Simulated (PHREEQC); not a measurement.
Make-up at 60 °C: 0.22 mol/kgw Mg(NO3)2 and 0.0043 mol/kgw Ag2SO4. Closed to the air; pH follows from the charge balance.

Equilibrium calculation in PHREEQC: ion-association model, wateq4f.dat.

```json
[
 {"quantity": "pH", "before": "5.71", "after": "5.99"},
 {"quantity": "MgOH+ (mol/kgw)", "before": "2.60e-6", "after": "1.18e-6"},
 {"quantity": "SI of Brucite (Mg(OH)2)", "before": "-4.58", "after": "-4.59"}
]
```

Problem. Name the change that produced these shifts.
(A) diluted 10-fold with water
(B) diluted 5-fold with water
(C) temperature from 60 to 75 °C
(D) Ag2SO4 left out

Solution. B, diluted 5-fold with water

This is a speciation only: nothing precipitates in the calculation. Constants without temperature data keep their 25 °C values here.
